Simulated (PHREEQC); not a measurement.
Part of a PHREEQC output (ion-association model, wateq4f.dat) (species under 1e-09 mol/kgw left out):

```
Initial solution 1.

-----------------------------Solution composition------------------------------

	Elements           Molality       Moles

	Cl                1.020e-03   1.020e-03
	Cu(2)             6.700e-04   6.700e-04
	N(5)              5.834e-02   5.834e-02
	Na                5.700e-02   5.700e-02
	Pb                5.100e-04   5.100e-04

----------------------------Description of solution----------------------------

                                       pH  =   5.477      Charge balance
                                       pe  =   4.000
                        Activity of water  =   0.998
                 Ionic strength (mol/kgw)  =   6.025e-02
                       Mass of water (kg)  =   1.000e+00
                 Total alkalinity (eq/kg)  =   1.962e-12
                       Temperature (°C)  =  12.00
                  Electrical balance (eq)  =   3.322e-12
 Percent error, 100*(Cat-|An|)/(Cat+|An|)  =   0.00
                               Iterations  =   8
                                  Total H  = 1.110124e+02
                                  Total O  = 5.568124e+01

----------------------------Distribution of species----------------------------

                                               Log       Log       Log    mole V
   Species          Molality    Activity  Molality  Activity     Gamma  cm³/mol

   H+              3.931e-06   3.336e-06    -5.406    -5.477    -0.071      0.00
   OH-             1.300e-09   1.043e-09    -8.886    -8.982    -0.096     (0)
   H2O             5.551e+01   9.980e-01     1.744    -0.001     0.000     18.03
Cl            1.020e-03
   Cl-             1.015e-03   8.159e-04    -2.994    -3.088    -0.095     (0)
   PbCl+           4.603e-06   3.746e-06    -5.337    -5.426    -0.089     (0)
   CuCl+           4.352e-07   3.514e-07    -6.361    -6.454    -0.093     (0)
   PbCl2           6.159e-09   6.245e-09    -8.211    -8.204     0.006     (0)
Cu(2)         6.700e-04
   Cu+2            6.674e-04   3.114e-04    -3.176    -3.507    -0.331     (0)
   CuOH+           1.153e-06   9.314e-07    -5.938    -6.031    -0.093     (0)
   Cu(OH)2         5.740e-07   5.821e-07    -6.241    -6.235     0.006     (0)
   CuCl+           4.352e-07   3.514e-07    -6.361    -6.454    -0.093     (0)
   Cu2(OH)2+2      2.243e-07   9.844e-08    -6.649    -7.007    -0.358     (0)
N(5)          5.834e-02
   NO3-            5.820e-02   4.636e-02    -1.235    -1.334    -0.099     (0)
   PbNO3+          1.361e-04   1.108e-04    -3.866    -3.956    -0.089     (0)
Na            5.700e-02
   Na+             5.700e-02   4.651e-02    -1.244    -1.332    -0.088     (0)
Pb            5.100e-04
   Pb+2            3.681e-04   1.616e-04    -3.434    -3.792    -0.358     (0)
   PbNO3+          1.361e-04   1.108e-04    -3.866    -3.956    -0.089     (0)
   PbCl+           4.603e-06   3.746e-06    -5.337    -5.426    -0.089     (0)
   PbOH+           1.158e-06   9.424e-07    -5.936    -6.026    -0.089     (0)
   Pb2OH+3         2.173e-08   3.409e-09    -7.663    -8.467    -0.805     (0)
   PbCl2           6.159e-09   6.245e-09    -8.211    -8.204     0.006     (0)

------------------------------Saturation indices-------------------------------

  Phase               SI** log IAP   log K(285 K,   1 atm)

  Atacamite        -1.64      6.33    7.96  Cu2(OH)3Cl
  Cotunnite        -5.01     -9.97   -4.96  PbCl2
  Cu(OH)2          -1.70      7.44    9.15  Cu(OH)2
  Cu2(OH)3NO3      -1.74      8.08    9.82  Cu2(OH)3NO3
  H2(g)           -18.95    -22.04   -3.09  H2
  H2O(g)           -1.86     -0.00    1.86  H2O
  Halite           -5.97     -4.42    1.55  NaCl
  Litharge         -6.11      7.16   13.27  PbO
  Massicot         -6.31      7.16   13.47  PbO
  Melanothallite  -13.83     -9.68    4.14  CuCl2
  Minium          -36.69     40.44   77.12  Pb3O4
  O2(g)           -49.89    -52.68   -2.78  O2
  Pb(OH)2          -1.46      7.16    8.62  Pb(OH)2
  Pb2O(OH)2       -11.88     14.32   26.20  PbO:Pb(OH)2
  Pb2O3           -27.77     33.27   61.04  Pb2O3
  PbMetal         -16.05    -11.79    4.26  Pb
  PbO:0.3H2O       -5.82      7.16   12.98  PbO:0.33H2O
  Plattnerite     -25.55     26.11   51.66  PbO2
  Tenorite         -0.68      7.45    8.13  CuO

**For a gas, SI = log10(fugacity). Fugacity = pressure * phi / 1 atm.
  For ideal gases, phi = 1.
```

Q: What share of the Pb does its main species hold, and what mean charge does dissolved Pb carry?

A: Pb+2 holds 72 % of the Pb; over all its species the charge per Pb is 1.72.

Precipitation was switched off in this run. Away from 25 °C the constants follow the database's enthalpies or fits; those with neither stay at their 25 °C values. Rows of some solids may be left out of the saturation table. The pe isn't typed and stays at its default of 4, so the indices of metals, sulfur and redox gases mean little. Solids whose constants lack an enthalpy keep their 25 °C log K in the table.
